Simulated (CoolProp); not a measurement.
The fluid at 298.15 K and 4.93 MPa is throttled through a valve to 2.82 MPa with no heat exchange. The same conditions are run with several fluids, on thermodynamics alone (safety and materials aside).

Model: reference Helmholtz-energy equation of state of each fluid (R1234ze(Z): Akasaka 2019; decamethylcyclopentasiloxane (D5): Thol 2019; R123: Younglove 1994; n-perfluorobutane: Gao 2022; tetradecamethylhexasiloxane (MD4M): Thol 2019), in CoolProp.

Q: Rank R1234ze(Z), decamethylcyclopentasiloxane (D5), R123, n-perfluorobutane, tetradecamethylhexasiloxane (MD4M) by temperature change (K), highest first.

A: tetradecamethylhexasiloxane (MD4M) (+1.0), decamethylcyclopentasiloxane (D5) (+0.9), R123 (+0.7), R1234ze(Z) (+0.5), n-perfluorobutane (+0.4)

```csv
fluid,final density (kg/m³)
R1234ze(Z),1230
decamethylcyclopentasiloxane (D5),957
R123,1470
n-perfluorobutane,1510
tetradecamethylhexasiloxane (MD4M),889
```
